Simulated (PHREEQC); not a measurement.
PHREEQC input (ion-association model, phreeqc.dat):

```
SOLUTION 1
  temp 20
  units mol/kgw
  pH 7 charge
  Cl 0.0018
  S(6) 0.00061
  Zn 0.00061
  Mg 0.0002
END
```

Output:

```
Initial solution 1.

-----------------------------Solution composition------------------------------

	Elements           Molality       Moles

	Cl                1.800e-03   1.800e-03
	Mg                2.000e-04   2.000e-04
	S(6)              6.100e-04   6.100e-04
	Zn                6.100e-04   6.100e-04

----------------------------Description of solution----------------------------

                                       pH  =   2.896      Charge balance
                                       pe  =   4.000
    Specific Conductance (µS/cm,  20°C)  = 651
                        Density (g/cm³)  =   0.99835
                               Volume (L)  =   1.00182
                        Activity of water  =   1.000
                 Ionic strength (mol/kgw)  =   4.143e-03
                       Mass of water (kg)  =   1.000e+00
                 Total alkalinity (eq/kg)  =  -1.400e-03
                       Temperature (°C)  =  20.00
                  Electrical balance (eq)  =  -7.557e-14
 Percent error, 100*(Cat-|An|)/(Cat+|An|)  =  -0.00
                               Iterations  =   6
                                  Total H  = 1.110138e+02
                                  Total O  = 5.550866e+01

----------------------------Distribution of species----------------------------

                                               Log       Log       Log    mole V
   Species          Molality    Activity  Molality  Activity     Gamma  cm³/mol

   H+              1.353e-03   1.271e-03    -2.869    -2.896    -0.027      0.00
   OH-             5.776e-12   5.386e-12   -11.238   -11.269    -0.030     -4.30
   H2O             5.551e+01   9.999e-01     1.744    -0.000     0.000     18.05
Cl            1.800e-03
   Cl-             1.798e-03   1.678e-03    -2.745    -2.775    -0.030     17.94
   ZnCl+           1.680e-06   1.568e-06    -5.775    -5.805    -0.030    -19.17
   ZnCl2           2.696e-09   2.698e-09    -8.569    -8.569     0.000    112.53
   ZnOHCl          1.897e-11   1.899e-11   -10.722   -10.721     0.000     (0)
   ZnCl3-          5.279e-12   4.927e-12   -11.277   -11.307    -0.030     16.46
   ZnCl4-2         5.218e-15   3.979e-15   -14.282   -14.400    -0.118    144.56
H(0)          2.403e-17
   H2              1.202e-17   1.203e-17   -16.920   -16.920     0.000     28.61
Mg            2.000e-04
   Mg+2            1.884e-04   1.443e-04    -3.725    -3.841    -0.116    -21.53
   MgSO4           1.160e-05   1.161e-05    -4.936    -4.935     0.000      5.63
   MgOH+           2.782e-13   2.604e-13   -12.556   -12.584    -0.029     (0)
O(0)          0.000e+00
   O2              0.000e+00   0.000e+00   -60.182   -60.182     0.000     29.98
S(6)          6.100e-04
   SO4-2           5.133e-04   3.912e-04    -3.290    -3.408    -0.118     13.92
   HSO4-           4.654e-05   4.343e-05    -4.332    -4.362    -0.030     39.94
   ZnSO4           3.828e-05   3.831e-05    -4.417    -4.417     0.000     22.58
   MgSO4           1.160e-05   1.161e-05    -4.936    -4.935     0.000      5.63
   Zn(SO4)2-2      1.669e-07   1.267e-07    -6.777    -6.897    -0.120    -17.51
Zn            6.100e-04
   Zn+2            5.699e-04   4.345e-04    -3.244    -3.362    -0.118    -24.91
   ZnSO4           3.828e-05   3.831e-05    -4.417    -4.417     0.000     22.58
   ZnCl+           1.680e-06   1.568e-06    -5.775    -5.805    -0.030    -19.17
   Zn(SO4)2-2      1.669e-07   1.267e-07    -6.777    -6.897    -0.120    -17.51
   ZnCl2           2.696e-09   2.698e-09    -8.569    -8.569     0.000    112.53
   ZnOH+           2.731e-10   2.549e-10    -9.564    -9.594    -0.030     (0)
   ZnOHCl          1.897e-11   1.899e-11   -10.722   -10.721     0.000     (0)
   ZnCl3-          5.279e-12   4.927e-12   -11.277   -11.307    -0.030     16.46
   ZnCl4-2         5.218e-15   3.979e-15   -14.282   -14.400    -0.118    144.56
   Zn(OH)2         3.383e-15   3.386e-15   -14.471   -14.470     0.000     (0)
   Zn(OH)3-        9.028e-24   8.426e-24   -23.044   -23.074    -0.030     (0)
   Zn(OH)4-2       1.385e-33   1.051e-33   -32.859   -32.978    -0.120     (0)

------------------------------Saturation indices-------------------------------

  Phase               SI** log IAP   log K(293 K,   1 atm)

  H2(g)           -13.83    -16.92   -3.09  H2
  H2O(g)           -1.63     -0.00    1.63  H2O
  O2(g)           -57.33    -60.18   -2.85  O2
  Zn(OH)2(e)       -9.07      2.43   11.50  Zn(OH)2

**For a gas, SI = log10(fugacity). Fugacity = pressure * phi / 1 atm.
  For ideal gases, phi = 1.
```

No solid was allowed to form. Rows of some solids may be left out of the saturation table. The pe isn't typed and stays at its default of 4, so the indices of metals, sulfur and redox gases mean little.
